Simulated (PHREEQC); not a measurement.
PHREEQC input (ion-association model, wateq4f.dat):

```
SOLUTION 1
  temp 25
  units mol/kgw
  pH 7 charge
  As(3) 0.035
  Na 0.035
  Cl 0.15
  Ca 0.015
END
```

Output (species under 1e-10 mol/kgw left out):

```
Initial solution 1.

-----------------------------Solution composition------------------------------

	Elements           Molality       Moles

	As(3)             3.500e-02   3.500e-02
	Ca                1.500e-02   1.500e-02
	Cl                1.500e-01   1.500e-01
	Na                3.500e-02   3.500e-02

----------------------------Description of solution----------------------------

                                       pH  =   1.173      Charge balance
                                       pe  =   4.000
                        Activity of water  =   0.995
                 Ionic strength (mol/kgw)  =   1.650e-01
                       Mass of water (kg)  =   1.000e+00
                 Total alkalinity (eq/kg)  =  -8.500e-02
                       Temperature (°C)  =  25.00
                  Electrical balance (eq)  =   4.478e-13
 Percent error, 100*(Cat-|An|)/(Cat+|An|)  =   0.00
                               Iterations  =   7
                                  Total H  = 1.112024e+02
                                  Total O  = 5.561122e+01

----------------------------Distribution of species----------------------------

                                               Log       Log       Log    mole V
   Species          Molality    Activity  Molality  Activity     Gamma  cm³/mol

   H+              8.347e-02   6.720e-02    -1.078    -1.173    -0.094      0.00
   H2O             5.551e+01   9.946e-01     1.744    -0.002     0.000     18.07
As(3)         3.500e-02
   H3AsO3          3.347e-02   3.476e-02    -1.475    -1.459     0.017     (0)
   H4AsO3+         1.533e-03   1.157e-03    -2.814    -2.937    -0.122     (0)
   H2AsO3-         4.851e-10   3.662e-10    -9.314    -9.436    -0.122     (0)
Ca            1.500e-02
   Ca+2            1.500e-02   5.085e-03    -1.824    -2.294    -0.470     (0)
Cl            1.500e-01
   Cl-             1.500e-01   1.090e-01    -0.824    -0.963    -0.139     (0)
Na            3.500e-02
   Na+             3.500e-02   2.639e-02    -1.456    -1.579    -0.123     (0)

------------------------------Saturation indices-------------------------------

  Phase               SI** log IAP   log K(298 K,   1 atm)

  Arsenolite       -1.53     -2.91   -1.38  As2O3
  As_native        -4.44    -16.97  -12.53  As
  Claudetite       -1.57     -2.91   -1.34  As2O3
  H2(g)           -10.35    -13.50   -3.15  H2
  H2O(g)           -1.51     -0.00    1.51  H2O
  Halite           -4.12     -2.54    1.58  NaCl
  O2(g)           -62.50    -65.39   -2.89  O2
  Portlandite     -22.75      0.05   22.80  Ca(OH)2

**For a gas, SI = log10(fugacity). Fugacity = pressure * phi / 1 atm.
  For ideal gases, phi = 1.
```

This is a speciation only: nothing precipitates in the calculation. Complexes and solids missing from the database can't appear. Rows of some solids may be left out of the saturation table. The pe isn't typed and stays at its default of 4, so the indices of metals, sulfur and redox gases mean little.
